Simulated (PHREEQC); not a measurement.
PHREEQC input (ion-association model, phreeqc.dat):

```
SOLUTION 1
  temp 25
  units mol/kgw
  pH 7 charge
  C(4) 0.250005
  K 0.5
  N(5) 0.00129
  Fe(3) 0.00043
END
```

Output:

```
Initial solution 1.

-----------------------------Solution composition------------------------------

	Elements           Molality       Moles

	C(4)              2.500e-01   2.500e-01
	Fe(3)             4.300e-04   4.300e-04
	K                 5.000e-01   5.000e-01
	N(5)              1.290e-03   1.290e-03

----------------------------Description of solution----------------------------

                                       pH  =  11.414      Charge balance
                                       pe  =   4.000
    Specific Conductance (µS/cm,  25°C)  = 41011
                        Density (g/cm³)  =   1.02699
                               Volume (L)  =   1.00757
                        Activity of water  =   0.987
                 Ionic strength (mol/kgw)  =   7.440e-01
                       Mass of water (kg)  =   1.000e+00
                 Total alkalinity (eq/kg)  =   4.991e-01
                       Total CO2 (mol/kg)  =   2.500e-01
                       Temperature (°C)  =  25.00
                  Electrical balance (eq)  =   1.753e-12
 Percent error, 100*(Cat-|An|)/(Cat+|An|)  =   0.00
                               Iterations  =  10
                                  Total H  = 1.110245e+02
                                  Total O  = 5.626613e+01

----------------------------Distribution of species----------------------------

                                               Log       Log       Log    mole V
   Species          Molality    Activity  Molality  Activity     Gamma  cm³/mol

   OH-             4.308e-03   2.590e-03    -2.366    -2.587    -0.221     -2.51
   H+              5.131e-12   3.857e-12   -11.290   -11.414    -0.124      0.00
   H2O             5.551e+01   9.871e-01     1.744    -0.006     0.000     18.07
C(4)          2.500e-01
   CO3-2           2.440e-01   4.918e-02    -0.613    -1.308    -0.696     -1.78
   HCO3-           6.037e-03   4.045e-03    -2.219    -2.393    -0.174     27.18
   CO2             2.994e-08   3.553e-08    -7.524    -7.449     0.074     34.43
   (CO2)2          1.953e-17   2.318e-17   -16.709   -16.635     0.074     68.87
Fe(3)         4.300e-04
   Fe(OH)4-        4.290e-04   2.874e-04    -3.368    -3.541    -0.174     (0)
   Fe(OH)3         1.038e-06   1.231e-06    -5.984    -5.910     0.074     (0)
   Fe(OH)2+        5.574e-11   3.735e-11   -10.254   -10.428    -0.174     (0)
   FeOH+2          2.357e-18   4.407e-19   -17.628   -18.356    -0.728     (0)
   Fe+3            3.478e-27   2.667e-28   -26.459   -27.574    -1.115     (0)
   Fe2(OH)2+4      4.743e-34   5.227e-36   -33.324   -35.282    -1.958     (0)
   Fe3(OH)4+5      0.000e+00   0.000e+00   -40.330   -43.389    -3.059     (0)
H(0)          1.775e-34
   H2              8.874e-35   1.053e-34   -34.052   -33.978     0.074     28.61
K             5.000e-01
   K+              5.000e-01   3.085e-01    -0.301    -0.511    -0.210      9.70
N(5)          1.290e-03
   NO3-            1.290e-03   7.461e-04    -2.889    -3.127    -0.238     30.34
O(0)          6.172e-25
   O2              3.086e-25   3.662e-25   -24.511   -24.436     0.074     30.40

------------------------------Saturation indices-------------------------------

  Phase               SI** log IAP   log K(298 K,   1 atm)

  CO2(g)           -5.98     -7.45   -1.47  CO2
  Fe(OH)3(a)        1.76      6.65    4.89  Fe(OH)3
  Goethite          7.66      6.66   -1.00  FeOOH
  H2(g)           -30.88    -33.98   -3.10  H2
  H2O(g)           -1.51     -0.01    1.50  H2O
  Hematite         17.33     13.32   -4.01  Fe2O3
  O2(g)           -21.54    -24.44   -2.89  O2

**For a gas, SI = log10(fugacity). Fugacity = pressure * phi / 1 atm.
  For ideal gases, phi = 1.
```

Precipitation was switched off in this run. Examples of supersaturated solids here: Fe(OH)3(a), Hematite (slow to form). Others may be too. The ionic strength is past about 0.7 mol/kgw, beyond the range of this activity model, so the values are rough. Rows of some solids may be left out of the saturation table. The pe isn't typed and stays at its default of 4, so the indices of metals, sulfur and redox gases mean little.
